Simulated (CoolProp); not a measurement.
1000 sccm (0 °C, 1 atm) of nitrogen bubbles through liquid acetone at 293 K and leaves saturated at a total pressure of 0.15 MPa (ideal gas phase). Each further row changes one setting.

Values from CoolProp's reference Helmholtz-energy equation of state, Lemmon 2006. It is a short technical equation, of lower accuracy than the large ones.

| case | vapour pressure (kPa) | mole fraction of vapour | delivery (mg/min) | delivery (sccm) | change of delivery for a bath 1 K warmer (%) |
|---|---|---|---|---|---|
| as stated | 24.5 | ___ | ___ | 195 | 5.5 |
| bath temperature 298 K | 30.5 | 0.204 | 662 | ___ | 5.6 |
| total pressure 0.3 MPa | 24.5 | 0.0817 | 230 | 88.9 | ___ |

Q: Some entries are withheld; supply them.

A: 
- as stated, mole fraction of vapour: 0.163
- as stated, delivery (mg/min): 506
- bath temperature 298 K, delivery (sccm): 256
- total pressure 0.3 MPa, change of delivery for a bath 1 K warmer (%): 5.0
